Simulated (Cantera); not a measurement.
# TiO₂ + C + N₂ (carbothermic reduction)

Charge: 1 mol TiO₂, 4.9 mol C, 7.8 mol N₂, equilibrated at 975 K and 58.0 Pa.

Equilibrium computed with Cantera from the NASA thermochemical tables; the gas is ideal and each condensed phase is pure. Candidate condensed phases: C, Ti, TiC, TiN, TiO, TiO₂, Ti₂O₃, Ti₃O₅, Ti₄O₇; 27 gas species. TiN: taken at fixed stoichiometry. Condensed phases not in the tables: Magnéli phases beyond Ti₄O₇. Rates play no part.

```json
{
  "x(N₂)": "0.892",
  "x(CO)": "0.108",
  "x(CO₂)": "6.49e-6",
  "n(C(graphite))": "3.98 mol",
  "n(TiN(s))": "0.383 mol",
  "n(Ti₄O₇(s))": "0.154 mol",
  "gas_amount": "8.529 mol",
  "log10 activity of Ti₃O₅(s) (absent)": "-0.24",
  "log10 activity of Ti₂O₃(s) (absent)": "-0.56",
  "log10 activity of Ti(α) (absent)": "-11.49"
}
```
